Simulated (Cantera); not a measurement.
An isothermal, constant-pressure homogeneous reactor starts with C2H4 : O2 : N2 = 0.0023 : 0.0021 : 1 (molar parts), equivalence ratio 3.3, at 1075 K and 750 Torr.

Computed with Cantera and GRI-Mech 3.0 (53 species, 325 reactions). GRI-Mech 3.0 was tuned for natural gas; its chemistry of ethylene as a main component is partial and can be far from experiment.

One state of this run: x C2H4 = 0.000591; x O2 = 0.000187; x CH4 = 0.000283; x H2O = 0.00107; x NO = 4.03e-10; x CH2 = 6.77e-10; x C2H6 = 1.76e-5. x: mole fraction; the columns are a selection and need not sum to one.

Question: Which value of t (s) does it belong to?
A) 0.227
B) 0.00199
C) 0.584
D) 0.000773

Answer: C, 0.584
